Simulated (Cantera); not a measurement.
An adiabatic, constant-pressure homogeneous reactor starts with 20.3 % CH₃OH, 12.7 % O₂, 47.8 % N₂, 15.5 % H₂O, 3.66 % CO₂, equivalence ratio 2.4, at 1350 K and 1.70 bar.

Computed with Cantera and GRI-Mech 3.0 (53 species, 325 reactions). GRI-Mech 3.0 was tuned for natural gas; its chemistry of methanol as a main component is partial and can be far from experiment.

x: mole fraction; the columns are a selection and need not sum to one.

| t (s) | T (K) | x CH₃OH | x O₂ | x H₂O | x H₂O₂ | x CH₂O |
|---|---|---|---|---|---|---|
| 3.00e-6 | 1350 | 0.203 | 0.127 | 0.155 | 3.66e-9 | 4.65e-6 |
| 6.59e-6 | 1350 | 0.203 | 0.127 | 0.155 | 2.24e-8 | 1.14e-5 |
| 1.45e-5 | 1350 | 0.203 | 0.127 | 0.155 | (withheld) | (withheld) |
| 3.18e-5 | 1350 | 0.203 | 0.127 | 0.155 | 1.03e-6 | 7.22e-5 |
| 6.98e-5 | 1350 | 0.203 | 0.127 | 0.155 | (withheld) | (withheld) |
| 0.000153 | 1350 | 0.202 | 0.127 | 0.155 | 3.57e-5 | 0.000943 |
| 0.000337 | 1365 | 0.187 | 0.120 | 0.161 | 0.000731 | 0.0125 |
| 0.000739 | 2147 | <1e-12 | 2.31e-5 | 0.292 | 1.53e-8 | 1.26e-8 |
| 0.00162 | 2167 | <1e-12 | 3.48e-6 | 0.294 | 2.71e-9 | 1.31e-8 |
| 0.00357 | 2169 | <1e-12 | 2.24e-6 | 0.294 | 1.80e-9 | 1.32e-8 |
| 0.00783 | 2169 | <1e-12 | 2.21e-6 | 0.294 | 1.78e-9 | 1.32e-8 |
| 0.0172 | 2169 | <1e-12 | 2.21e-6 | 0.294 | 1.78e-9 | 1.32e-8 |
| 0.0378 | 2169 | <1e-12 | 2.21e-6 | 0.294 | 1.78e-9 | 1.32e-8 |
| 0.0829 | 2169 | <1e-12 | 2.21e-6 | 0.294 | 1.78e-9 | 1.32e-8 |
| 0.182 | 2169 | <1e-12 | 2.21e-6 | 0.294 | 1.78e-9 | 1.32e-8 |
| 0.400 | 2169 | <1e-12 | 2.21e-6 | 0.294 | 1.78e-9 | 1.32e-8 |

Problem. Complete the blanks.

Solution. 
- 1.45e-5, x H₂O₂: 1.50e-7
- 1.45e-5, x CH₂O: 2.83e-5
- 6.98e-5, x H₂O₂: 6.24e-6
- 6.98e-5, x CH₂O: 0.000212
